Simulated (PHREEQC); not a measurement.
PHREEQC input (ion-association model, wateq4f.dat):

```
SOLUTION 1
  temp 25
  units mol/kgw
  pH 7 charge
  F 0.0157
  Cs 0.009
END
```

Output:

```
Initial solution 1.

-----------------------------Solution composition------------------------------

	Elements           Molality       Moles

	Cs                9.000e-03   9.000e-03
	F                 1.570e-02   1.570e-02

----------------------------Description of solution----------------------------

                                       pH  =   3.335      Charge balance
                                       pe  =   4.000
                        Activity of water  =   1.000
                 Ionic strength (mol/kgw)  =   9.506e-03
                       Mass of water (kg)  =   1.000e+00
                 Total alkalinity (eq/kg)  =  -6.700e-03
                       Temperature (°C)  =  25.00
                  Electrical balance (eq)  =   1.664e-12
 Percent error, 100*(Cat-|An|)/(Cat+|An|)  =   0.00
                               Iterations  =   7
                                  Total H  = 1.110191e+02
                                  Total O  = 5.550622e+01

----------------------------Distribution of species----------------------------

                                               Log       Log       Log    mole V
   Species          Molality    Activity  Molality  Activity     Gamma  cm³/mol

   H+              5.059e-04   4.628e-04    -3.296    -3.335    -0.039      0.00
   OH-             2.396e-11   2.162e-11   -10.620   -10.665    -0.045     (0)
   H2O             5.551e+01   9.996e-01     1.744    -0.000     0.000     18.07
Cs            9.000e-03
   Cs+             9.000e-03   8.136e-03    -2.046    -2.090    -0.044     (0)
F             1.570e-02
   F-              9.298e-03   8.388e-03    -2.032    -2.076    -0.045     (0)
   HF              5.810e-03   5.823e-03    -2.236    -2.235     0.001     (0)
   HF2-            2.077e-04   1.874e-04    -3.682    -3.727    -0.045     (0)
   H2F2            8.816e-05   8.836e-05    -4.055    -4.054     0.001     (0)
H(0)          3.027e-18
   H2              1.513e-18   1.517e-18   -17.820   -17.819     0.001     (0)
O(0)          0.000e+00
   O2              0.000e+00   0.000e+00   -56.743   -56.742     0.001     (0)

------------------------------Saturation indices-------------------------------

  Phase               SI** log IAP   log K(298 K,   1 atm)

  H2(g)           -14.67    -17.82   -3.15  H2
  H2O(g)           -1.51     -0.00    1.51  H2O
  O2(g)           -53.85    -56.74   -2.89  O2

**For a gas, SI = log10(fugacity). Fugacity = pressure * phi / 1 atm.
  For ideal gases, phi = 1.
```

No solid was allowed to form. Species that the database lacks are ignored. Rows of some solids may be left out of the saturation table. The pe isn't typed and stays at its default of 4, so the indices of metals, sulfur and redox gases mean little.
